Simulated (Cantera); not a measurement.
Cantera with NASA thermochemical tables; ideal gases at 1 bar, condensed phases pure. Values are per mole of reaction as written; species without (g) are pure solids or liquids, kept so even where they would boil at 1 bar.

Cr₂N + NO(g) + H₂(g) → H₂O(g) + 2 CrN, with ΔH° = -442.1 kJ and ΔS° = -143.0 J/K at 300 K.

Question: How far is the shortcut ΔG° ≈ ΔH°(300 K) − T·ΔS°(300 K) from the full temperature-dependent value at 650, 675, 700, 725, 750, 775, 800, 825, 850 K?

Answer: 
```
T (K)  shortcut (kJ)  full (kJ)  difference (kJ)  difference in log10 K
-----  -------------  ---------  ---------------  ---------------------
650           -349.2     -349.5              0.4                  -0.03
675           -345.6     -346.0              0.4                  -0.03
700           -342.0     -342.4              0.4                  -0.03
725           -338.4     -338.8              0.4                  -0.03
750           -334.9     -335.2              0.4                  -0.03
775           -331.3     -331.6              0.4                  -0.02
800           -327.7     -328.1              0.3                  -0.02
825           -324.1     -324.5              0.3                  -0.02
850           -320.6     -320.9              0.3                  -0.02
```
The shortcut ignores the heat-capacity change of the reaction.
